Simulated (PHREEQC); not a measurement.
## Silver or lead bath: an equilibrium model

Consider water at 20 °C with 0.00028 mol/kgw PbCl2, 0.0052 mol/kgw KBr and 0.0009 mol/kgw Cu(NO3)2. Closed to the air; pH follows from the charge balance.

Computed with PHREEQC (ion-association model, wateq4f.dat).

### Question
Give the saturation index SI = log(IAP/K) of Tenorite (CuO), Cu(OH)2 (Cu(OH)2), before anything precipitates. Which could form?

### Answer
Tenorite -0.33; Cu(OH)2 -1.35. All of them are undersaturated. (pH 5.34.)
